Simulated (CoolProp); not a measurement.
A simple Rankine cycle with 1-butene: condensing at 330.15 K, boiler at 1.66 MPa, turbine inlet 409.2 K, turbine efficiency 0.85, pump efficiency 0.6, no recuperator. Each further row changes one setting.

Model: reference Helmholtz-energy equation of state, Lemmon 2005, in CoolProp. It is a short technical equation, of lower accuracy than the large ones.

| case | thermal efficiency (%) | net work (kJ/kg) | heat in (kJ/kg) | turbine exit temperature (K) | volume ratio over the turbine |
|---|---|---|---|---|---|
| as stated | (withheld) | 33.6 | 451 | 379.8 | 2.41 |
| turbine inlet 429.2 K | 7.4 | 36.5 | (withheld) | (withheld) | 2.37 |
| condensing temperature 322.15 K | 8.9 | (withheld) | 470 | 373.6 | 2.93 |
| boiler pressure 1.16 MPa | 4.5 | 21.0 | (withheld) | (withheld) | 1.64 |
| turbine efficiency 0.75 | 6.5 | 29.3 | 451 | 382.0 | 2.43 |

Question: Fill in the missing entries.

Answer: 
- as stated, thermal efficiency (%): 7.5
- turbine inlet 429.2 K, heat in (kJ/kg): 495
- turbine inlet 429.2 K, turbine exit temperature (K): 400.8
- condensing temperature 322.15 K, net work (kJ/kg): 41.8
- boiler pressure 1.16 MPa, heat in (kJ/kg): 464
- boiler pressure 1.16 MPa, turbine exit temperature (K): 393.2
